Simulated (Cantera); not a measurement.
## Reactions in the system C-F-H-Si

Cantera with NASA thermochemical tables; ideal gases at 1 bar, condensed phases pure. Values are per mole of reaction as written; species without (g) are pure solids or liquids, kept so even where they would boil at 1 bar.

Si(CH3)4(g) = 2 H2(g) + SiH4(g) + 2 C2H2(g)

```json
[
 {"T (K)": "300", "ΔH° (kJ)": "777.4", "ΔS° (J/K)": "507.0", "ΔG° (kJ)": "625.3", "log10 K": "-108.87"},
 {"T (K)": "825", "ΔH° (kJ)": "792.3", "ΔS° (J/K)": "539.5", "ΔG° (kJ)": "347.3", "log10 K": "-21.99"},
 {"T (K)": "900", "ΔH° (kJ)": "792.8", "ΔS° (J/K)": "540.0", "ΔG° (kJ)": "306.8", "log10 K": "-17.80"},
 {"T (K)": "975", "ΔH° (kJ)": "793.0", "ΔS° (J/K)": "540.2", "ΔG° (kJ)": "266.3", "log10 K": "-14.26"},
 {"T (K)": "1050", "ΔH° (kJ)": "792.9", "ΔS° (J/K)": "540.2", "ΔG° (kJ)": "225.7", "log10 K": "-11.23"},
 {"T (K)": "1125", "ΔH° (kJ)": "792.6", "ΔS° (J/K)": "539.9", "ΔG° (kJ)": "185.2", "log10 K": "-8.60"},
 {"T (K)": "1200", "ΔH° (kJ)": "792.2", "ΔS° (J/K)": "539.5", "ΔG° (kJ)": "144.8", "log10 K": "-6.30"},
 {"T (K)": "1275", "ΔH° (kJ)": "791.5", "ΔS° (J/K)": "539.0", "ΔG° (kJ)": "104.3", "log10 K": "-4.27"},
 {"T (K)": "1350", "ΔH° (kJ)": "790.8", "ΔS° (J/K)": "538.4", "ΔG° (kJ)": "63.9", "log10 K": "-2.47"},
 {"T (K)": "1425", "ΔH° (kJ)": "789.9", "ΔS° (J/K)": "537.8", "ΔG° (kJ)": "23.6", "log10 K": "-0.86"}
]
```

6 CH4(g) + 6 Si(g) = 6 SiH3(g) + C6H6(g)

```json
[
 {"T (K)": "300", "ΔH° (kJ)": "-913.4", "ΔS° (J/K)": "-558.2", "ΔG° (kJ)": "-746.0", "log10 K": "129.88"},
 {"T (K)": "825", "ΔH° (kJ)": "-897.2", "ΔS° (J/K)": "-534.2", "ΔG° (kJ)": "-456.5", "log10 K": "28.90"},
 {"T (K)": "900", "ΔH° (kJ)": "-893.1", "ΔS° (J/K)": "-529.4", "ΔG° (kJ)": "-416.6", "log10 K": "24.18"},
 {"T (K)": "975", "ΔH° (kJ)": "-889.1", "ΔS° (J/K)": "-525.2", "ΔG° (kJ)": "-377.1", "log10 K": "20.20"},
 {"T (K)": "1050", "ΔH° (kJ)": "-885.4", "ΔS° (J/K)": "-521.5", "ΔG° (kJ)": "-337.9", "log10 K": "16.81"},
 {"T (K)": "1125", "ΔH° (kJ)": "-881.9", "ΔS° (J/K)": "-518.3", "ΔG° (kJ)": "-298.9", "log10 K": "13.88"},
 {"T (K)": "1200", "ΔH° (kJ)": "-878.8", "ΔS° (J/K)": "-515.6", "ΔG° (kJ)": "-260.1", "log10 K": "11.32"},
 {"T (K)": "1275", "ΔH° (kJ)": "-876.0", "ΔS° (J/K)": "-513.3", "ΔG° (kJ)": "-221.5", "log10 K": "9.08"},
 {"T (K)": "1350", "ΔH° (kJ)": "-873.5", "ΔS° (J/K)": "-511.4", "ΔG° (kJ)": "-183.1", "log10 K": "7.08"},
 {"T (K)": "1425", "ΔH° (kJ)": "-871.3", "ΔS° (J/K)": "-509.8", "ΔG° (kJ)": "-144.8", "log10 K": "5.31"}
]
```

2 CHF3(g) + 2 SiHF3(g) + C2H4(g) = 4 CF3(g) + 2 SiH4(g)

| T (K) | ΔH° (kJ) | ΔS° (J/K) | ΔG° (kJ) | log10 K |
|---|---|---|---|---|
| 300 | 1923.2 | 176.5 | 1870.3 | -325.64 |
| 825 | 1927.5 | 185.5 | 1774.5 | -112.35 |
| 900 | 1928.0 | 185.9 | 1760.6 | -102.18 |
| 975 | 1928.3 | 186.3 | 1746.7 | -93.57 |
| 1050 | 1928.6 | 186.6 | 1732.7 | -86.19 |
| 1125 | 1928.8 | 186.8 | 1718.7 | -79.80 |
| 1200 | 1929.0 | 186.9 | 1704.7 | -74.20 |
| 1275 | 1929.0 | 187.0 | 1690.6 | -69.26 |
| 1350 | 1929.1 | 187.0 | 1676.6 | -64.87 |
| 1425 | 1929.0 | 187.0 | 1662.6 | -60.94 |

Si + SiF4(g) + C2H6(g) = 2 CF2(g) + 2 SiH3(g)

| T (K) | ΔH° (kJ) | ΔS° (J/K) | ΔG° (kJ) | log10 K |
|---|---|---|---|---|
| 300 | 1753.5 | 383.9 | 1638.4 | -285.26 |
| 825 | 1754.1 | 386.0 | 1435.6 | -90.89 |
| 900 | 1753.7 | 385.7 | 1406.7 | -81.64 |
| 975 | 1753.3 | 385.2 | 1377.7 | -73.81 |
| 1050 | 1752.7 | 384.6 | 1348.9 | -67.10 |
| 1125 | 1752.0 | 384.0 | 1320.0 | -61.29 |
| 1200 | 1751.2 | 383.3 | 1291.3 | -56.21 |
| 1275 | 1750.3 | 382.6 | 1262.6 | -51.72 |
| 1350 | 1749.3 | 381.8 | 1233.9 | -47.74 |
| 1425 | 1748.2 | 381.0 | 1205.3 | -44.18 |
